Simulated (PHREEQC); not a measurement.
A solution holds 0.0002 mol/kgw H4SiO4, 4.2e-05 mol/kgw Na2S and 0.00015 mol/kgw KHSO4, at 48 °C. Closed to the air; pH follows from the charge balance.

Equilibrium calculation in PHREEQC: ion-association model, wateq4f.dat.

Task: Give the saturation index SI = log(IAP/K) of SiO2(a) (SiO2), Quartz (SiO2), Chalcedony (SiO2), before anything precipitates. Which could form?

Result: SiO2(a) -1.16; Quartz -0.03; Chalcedony -0.40. All of them are undersaturated. (pH 4.20.)

Constants without temperature data keep their 25 °C values here.
